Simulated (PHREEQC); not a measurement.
Solution (25 °C): 0.14 mol SrCl2, 0.016 mol Na2SO4 and 0.00012 mol MgSO4 per kg of water. Closed to the air; pH follows from the charge balance.

Computed with PHREEQC (ion-association model, phreeqc.dat).

```json
[
 {"quantity": "pH", "before": "6.96", "after": "1.47"},
 {"quantity": "ionic strength (mol/kgw)", "before": "0.432", "after": "0.483"},
 {"quantity": "SrSO4 (mol/kgw)", "before": "0.00908", "after": "0.00628"},
 {"quantity": "SO4-2 (mol/kgw)", "before": "0.00679", "after": "0.00498"},
 {"quantity": "Mg+2 (mol/kgw)", "before": "0.000110", "after": "0.000113"},
 {"quantity": "MgSO4 (mol/kgw)", "before": "1.02e-5", "after": "7.21e-6"},
 {"quantity": "SI of Celestite (SrSO4)", "before": "+2.37", "after": "+2.21"}
]
```

Task: Name the change that produced these shifts.
A. Na2SO4 left out
B. 0.049 mol/kgw HCl added
C. Na2SO4 replaced by NaNO3 at the same molality
D. temperature from 25 to 80 °C
E. Na2SO4 from 0.016 to 0.0176 mol/kgw

Result: B, 0.049 mol/kgw HCl added

This is a speciation only: nothing precipitates in the calculation. Some of these states are supersaturated (in Celestite, for instance).
